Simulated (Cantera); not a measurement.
## Premixed flame

A freely propagating, adiabatic, planar premixed flame of 3.67 % C₂H₆, 18.9 % O₂, 77.4 % N₂, unburnt at 523 K and 1.20 bar; mixture-averaged transport, grid criteria slope 0.08 and curve 0.16, no radiation.

Detailed kinetics in Cantera: GRI-Mech 3.0 (53 species, 325 reactions). Burning velocities carry a grid error of a few per cent, more on coarse grids.

```json
[
 {"z (mm)": "-1.19", "T (K)": "524", "u (m/s)": "0.549", "x C₂H₆": "0.0367", "x O₂": "0.189", "x HCO": "<1e-8", "x H₂": "0.000599", "x C₂H₄": "1.19e-6", "x CH₂CO": "3.52e-8"},
 {"z (mm)": "-0.792", "T (K)": "527", "u (m/s)": "0.553", "x C₂H₆": "0.0366", "x O₂": "0.188", "x HCO": "<1e-8", "x H₂": "0.00130", "x C₂H₄": "9.57e-6", "x CH₂CO": "3.40e-7"},
 {"z (mm)": "-0.594", "T (K)": "539", "u (m/s)": "0.566", "x C₂H₆": "0.0364", "x O₂": "0.187", "x HCO": "<1e-8", "x H₂": "0.00207", "x C₂H₄": "4.62e-5", "x CH₂CO": "1.96e-6"},
 {"z (mm)": "-0.396", "T (K)": "601", "u (m/s)": "0.634", "x C₂H₆": "0.0352", "x O₂": "0.182", "x HCO": "<1e-8", "x H₂": "0.00341", "x C₂H₄": "0.000328", "x CH₂CO": "1.79e-5"},
 {"z (mm)": "-0.198", "T (K)": "892", "u (m/s)": "0.954", "x C₂H₆": "0.0257", "x O₂": "0.155", "x HCO": "5.81e-8", "x H₂": "0.00540", "x C₂H₄": "0.00235", "x CH₂CO": "0.000180"},
 {"z (mm)": "-0.0990", "T (K)": "1203", "u (m/s)": "1.30", "x C₂H₆": "0.0120", "x O₂": "0.125", "x HCO": "3.50e-6", "x H₂": "0.00640", "x C₂H₄": "0.00386", "x CH₂CO": "0.000480"},
 {"z (mm)": "0", "T (K)": "1521", "u (m/s)": "1.66", "x C₂H₆": "0.000960", "x O₂": "0.0917", "x HCO": "2.42e-5", "x H₂": "0.00605", "x C₂H₄": "0.00170", "x CH₂CO": "0.000598"},
 {"z (mm)": "0.0990", "T (K)": "1653", "u (m/s)": "1.80", "x C₂H₆": "2.94e-6", "x O₂": "0.0741", "x HCO": "4.11e-6", "x H₂": "0.00380", "x C₂H₄": "6.61e-5", "x CH₂CO": "0.000102"},
 {"z (mm)": "0.198", "T (K)": "1708", "u (m/s)": "1.85", "x C₂H₆": "<1e-8", "x O₂": "0.0678", "x HCO": "1.74e-7", "x H₂": "0.00279", "x C₂H₄": "1.04e-6", "x CH₂CO": "5.58e-6"},
 {"z (mm)": "0.396", "T (K)": "1779", "u (m/s)": "1.92", "x C₂H₆": "<1e-8", "x O₂": "0.0631", "x HCO": "<1e-8", "x H₂": "0.00226", "x C₂H₄": "<1e-8", "x CH₂CO": "1.50e-8"},
 {"z (mm)": "0.792", "T (K)": "1850", "u (m/s)": "1.99", "x C₂H₆": "<1e-8", "x O₂": "0.0604", "x HCO": "<1e-8", "x H₂": "0.00153", "x C₂H₄": "<1e-8", "x CH₂CO": "<1e-8"},
 {"z (mm)": "1.58", "T (K)": "1901", "u (m/s)": "2.04", "x C₂H₆": "<1e-8", "x O₂": "0.0591", "x HCO": "<1e-8", "x H₂": "0.000734", "x C₂H₄": "<1e-8", "x CH₂CO": "<1e-8"},
 {"z (mm)": "3.17", "T (K)": "1928", "u (m/s)": "2.06", "x C₂H₆": "<1e-8", "x O₂": "0.0587", "x HCO": "<1e-8", "x H₂": "0.000282", "x C₂H₄": "<1e-8", "x CH₂CO": "<1e-8"}
]
```
x: mole fraction of selected species; z is measured from the peak of heat release.

```yaml
laminar_burning_velocity: 54.8 cm/s
thermal_thickness: 0.396 mm
peak x(HCO): 2.43e-5
peak x(H₂): 0.00658
peak x(C₂H₄): 0.00387
peak x(CH₂CO): 0.000664
```
